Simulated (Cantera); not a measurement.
**Adiabatic ignition**

An adiabatic, constant-volume homogeneous reactor starts with 5.38 % C2H4, 19.9 % O2, 74.7 % N2, equivalence ratio 0.81, at 1448 K and 6.42 atm.

Detailed kinetics in Cantera: GRI-Mech 3.0 (53 species, 325 reactions). GRI-Mech 3.0 was tuned for natural gas; its chemistry of ethylene as a main component is partial and can be far from experiment. Above 3000 K some thermodynamic fits are extrapolated.

| t (s) | T (K) | P (bar) | x C2H4 | x O2 | x H2O2 | x O | x CH2 | x CO | x C2H2 |
|---|---|---|---|---|---|---|---|---|---|
| 2.00e-6 | 1448 | 6.50 | 0.0538 | 0.199 | <1e-12 | 2.48e-9 | <1e-12 | 4.63e-8 | 8.52e-7 |
| 7.63e-6 | 1449 | 6.51 | 0.0534 | 0.199 | 2.51e-6 | 8.25e-6 | 2.40e-8 | 0.000158 | 1.44e-5 |
| 2.91e-5 | 3074 | 14.3 | <1e-12 | 0.0463 | 1.34e-6 | 0.00834 | <1e-12 | 0.0363 | <1e-12 |
| 0.000111 | 3055 | 14.2 | <1e-12 | 0.0409 | 1.24e-6 | 0.00738 | <1e-12 | 0.0362 | <1e-12 |
| 0.000424 | 3051 | 14.2 | <1e-12 | 0.0397 | 1.21e-6 | 0.00717 | <1e-12 | 0.0362 | <1e-12 |
| 0.00162 | 3051 | 14.2 | <1e-12 | 0.0397 | 1.21e-6 | 0.00717 | <1e-12 | 0.0362 | <1e-12 |
| 0.00618 | 3051 | 14.2 | <1e-12 | 0.0397 | 1.21e-6 | 0.00717 | <1e-12 | 0.0362 | <1e-12 |
| 0.0236 | 3051 | 14.2 | <1e-12 | 0.0397 | 1.21e-6 | 0.00717 | <1e-12 | 0.0362 | <1e-12 |
| 0.0900 | 3051 | 14.2 | <1e-12 | 0.0397 | 1.21e-6 | 0.00717 | <1e-12 | 0.0362 | <1e-12 |
| 0.343 | 3051 | 14.2 | <1e-12 | 0.0397 | 1.21e-6 | 0.00717 | <1e-12 | 0.0362 | <1e-12 |
| 1.31 | 3051 | 14.2 | <1e-12 | 0.0397 | 1.21e-6 | 0.00717 | <1e-12 | 0.0362 | <1e-12 |
| 5.00 | 3051 | 14.2 | <1e-12 | 0.0397 | 1.21e-6 | 0.00717 | <1e-12 | 0.0362 | <1e-12 |
x: mole fraction; the columns are a selection and need not sum to one.

| Quantity | Result |
|---|---|
| time of steepest temperature rise | 10.8 µs |
| temperature at 5.00 s | 3051 K |
| equilibrium temperature | 3051 K |
| x(C2H4) at 5.00 s | <1e-12 (gas-phase equilibrium <1e-12) |
| x(O2) at 5.00 s | 0.0397 (gas-phase equilibrium 0.0397) |
| x(H2O2) at 5.00 s | 1.21e-6 (gas-phase equilibrium 1.21e-6) |
